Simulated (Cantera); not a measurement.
Standard-state values (1 bar) from the NASA 1993 polynomials, evaluated with Cantera. Values are per mole of reaction as written; species without (g) are pure solids or liquids, kept so even where they would boil at 1 bar.

Q: Between 400 and 600 K, where is each reaction favourable under standard conditions?
- 2 Hg + 2 OH(g) = 2 HgO + H2(g)

A: 
- 2 Hg + 2 OH(g) = 2 HgO + H2(g): ΔG° is -161 kJ at 400 K and -112 kJ at 600 K; it stays negative (K > 1). ΔH° is -256 kJ and ΔS° -239 J/K at 600 K.
